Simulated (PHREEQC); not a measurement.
**Acid mine or pickling water (model solution)**

Synthetic water in mg/kgw, 25 °C, pH 2.04, pe 10.4:

| constituent | mg/kgw |
|---|---|
| Na | 312 |
| K | 20.4 |
| Ca | 232 |
| Mg | 61.1 |
| Cl | 113 |
| S(6) as SO4 | 2020 |
| Fe(3) | 10.8 |

Valence states are taken as typed.

Computed with PHREEQC (ion-association model, phreeqc.dat).

### Question
Give the saturation index SI = log(IAP/K) of Hematite (Fe2O3), Gypsum (CaSO4:2H2O), Fe(OH)3(a) (Fe(OH)3), Jarosite-K (KFe3(SO4)2(OH)6), before anything precipitates. Which could form?

### Answer
Hematite +4.92; Gypsum -0.42; Fe(OH)3(a) -4.44; Jarosite-K -3.47. Supersaturated: Hematite. (pH 2.04.)

A positive SI says that a solid can form, not how fast.
